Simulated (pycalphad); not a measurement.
Effect of Si content in Zr-Si

Computed with pycalphad from the COST 507 light-alloy database (1999), at 1 atm. The database dates from 1999; later assessments differ in places, in temperatures and in the compounds included. Amounts are mole fractions of atoms. Kinetics are ignored, which matters at the lower temperatures.

| alloy | liquidus (K) | first solid | solidus (K) | phases at 680 K |
|---|---|---|---|---|
| Zr-1.91Si (wt.%) | … | … | 1814 | … |
| Zr-6.27Si (wt.%) | 2153 | SIZR2 | 1814 | SIZR3 0.71, HCP_A3 0.29 |
| Zr-8.772Si (wt.%) | 2319 | SI3ZR5 | 1814 | SIZR3 0.95, HCP_A3 0.05 |
| Zr-14.6Si (wt.%) | 2485 | SI2ZR3 | 2200 | SIZR2 0.65, SI2ZR3 0.35 |
| Zr-21.85Si (wt.%) | 2521 | SI4ZR5 | 2477 | SIZR 0.57, SI4ZR5 0.43 |
| Zr-85.93Si (wt.%) | 1657 | DIAMOND_A4 | 1635 | DIAMOND_A4 0.86, SI2ZR 0.14 |

Some entries are withheld; supply them.


- Zr-1.91Si (wt.%), liquidus (K): 1938
- Zr-1.91Si (wt.%), first solid: BCC_A2
- Zr-1.91Si (wt.%), phases at 680 K: HCP_A3 0.76, SIZR3 0.24

Database names, with the compositions (at.%) that they take in these runs: SIZR3: Zr 75 Si 25; SIZR2: Zr 67 Si 33; SI3ZR5: Zr 62 Si 38; SI2ZR3: Zr 60 Si 40; SI4ZR5: Zr 56 Si 44; SIZR: Zr 50 Si 50; SI2ZR: Si 67 Zr 33. BCC_A2 is bcc; HCP_A3 is hcp; DIAMOND_A4 is diamond (Si).
